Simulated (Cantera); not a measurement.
An adiabatic, constant-volume homogeneous reactor starts with 12.3 % C₂H₄, 18.4 % O₂, 69.3 % N₂, equivalence ratio 2.0, at 1775 K and 240000 Pa.

Detailed kinetics in Cantera: GRI-Mech 3.0 (53 species, 325 reactions). GRI-Mech 3.0 was tuned for natural gas; its chemistry of ethylene as a main component is partial and can be far from experiment. Above 3000 K some thermodynamic fits are extrapolated.

x: mole fraction; the columns are a selection and need not sum to one.

```csv
t (s),T (K),P (bar),x C₂H₄,x O₂,x HCN,x C₂H,x H₂O₂,x N₂O,x O
3.00e-6,1780,2.41,0.118,0.180,3.03e-10,1.80e-7,2.36e-5,4.27e-9,0.000136
7.33e-6,3366,5.49,3.61e-9,0.000252,0.000333,1.07e-6,7.94e-8,6.13e-7,0.000993
1.79e-5,3230,5.32,<1e-12,[?],[?],<1e-12,8.89e-8,2.83e-7,[?]
4.38e-5,3198,5.27,<1e-12,0.000569,6.69e-7,<1e-12,8.74e-8,2.73e-7,0.00223
0.000107,3196,5.27,<1e-12,0.000559,7.56e-7,<1e-12,8.62e-8,2.89e-7,0.00220
0.000262,3195,5.27,<1e-12,0.000558,7.70e-7,<1e-12,8.60e-8,2.92e-7,0.00220
0.000641,3195,5.27,<1e-12,0.000558,7.70e-7,<1e-12,8.60e-8,2.92e-7,0.00220
0.00157,3195,5.27,<1e-12,0.000558,7.70e-7,<1e-12,8.60e-8,2.92e-7,0.00220
0.00383,3195,5.27,<1e-12,0.000558,7.70e-7,<1e-12,8.60e-8,2.92e-7,0.00220
0.00936,3195,5.27,<1e-12,0.000558,7.70e-7,<1e-12,8.60e-8,2.92e-7,0.00220
0.0229,3195,5.27,<1e-12,0.000558,7.70e-7,<1e-12,8.60e-8,2.92e-7,0.00220
0.0560,3195,5.27,<1e-12,0.000558,7.70e-7,<1e-12,8.60e-8,2.92e-7,0.00220
0.137,3195,5.27,<1e-12,0.000558,7.70e-7,<1e-12,8.60e-8,2.92e-7,0.00220
0.335,3195,5.27,<1e-12,0.000558,7.70e-7,<1e-12,8.60e-8,2.92e-7,0.00220
0.818,3195,5.27,<1e-12,0.000558,7.70e-7,<1e-12,8.60e-8,2.92e-7,0.00220
2.00,3195,5.27,<1e-12,0.000558,7.70e-7,<1e-12,8.60e-8,2.92e-7,0.00220
```

### Question
What belongs in the gaps?

### Answer

- 1.79e-5, x O₂: 0.000513
- 1.79e-5, x HCN: 7.82e-7
- 1.79e-5, x O: 0.00200
